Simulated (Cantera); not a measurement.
A closed system holds: 1 mol Si, a varied amount of NH3, 0.68 mol CO, at 1250 K and 1.28 Torr.

Method: chemical equilibrium by Gibbs-energy minimisation in Cantera with the NASA 1993 tables (ideal gas, pure condensed phases). Candidate condensed phases: C, C6H6, C7H8, C8H18, H2O, Si, SiC, SiO2, Si2N2O, Si3N4; 151 gas species. Mutual solubility and eutectic melting of coexisting phases are not modelled. The tables hold silica as quartz up to 1696 K and as liquid above; real silica turns to tridymite and cristobalite and melts near 1996 K. Rates play no part.

**Question.** At 0.81 mol NH3, list the 6 most abundant gas species with their mole fractions, and the condensed phases.

**Answer.** H2 0.892, CO 0.107, N2 0.000185, SiO 5.96e-5, CH4 1.49e-5, H 1.11e-5. Condensed: C(graphite) + SiC(s) + SiO2(β-quartz) + Si2N2O(s).
